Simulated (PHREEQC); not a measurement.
Na2CO3 is added in steps, without added water, to 1 kg of water holding 0.0013 mol HNO3, 0.0013 mol NaCl and 0.00071 mol MgCl2, at 25 °C. O2 is buffered at 0.21 atm. CO2 from the air is kept out. No solid was allowed to form.

Base run: PHREEQC, ion-association model, wateq4f.dat. Each further column changes one thing. The table gives CO3-2 (mol/kgw).

```tsv
Na2CO3 added (mol)	base	NaCl left out	HNO3 left out	diluted 2-fold with water	solids may form
0	0	0	0	0	0
0.0001875	0	0	5.46e-5	7.03e-14	0
0.0004687	1.13e-13	1.07e-13	0.000192	5.34e-8	1.13e-13
0.0006563	1.22e-10	1.18e-10	0.000298	7.89e-6	1.22e-10
0.0008437	3.98e-8	3.91e-8	0.000411	0.000127	3.98e-8
0.001031	2.61e-7	2.57e-7	0.000530	0.000256	2.61e-7
0.001313	1.59e-5	1.57e-5	0.000715	0.000455	1.59e-5
0.0015	0.000130	0.000130	0.000843	0.000591	0.000130
```

 In at least one series the solution becomes supersaturated in solids that the run did not let form, among them Brucite. Solids allowed in the column 'solids may form': Brucite, Nesquehonite, Halite, Nahcolite, Natron.
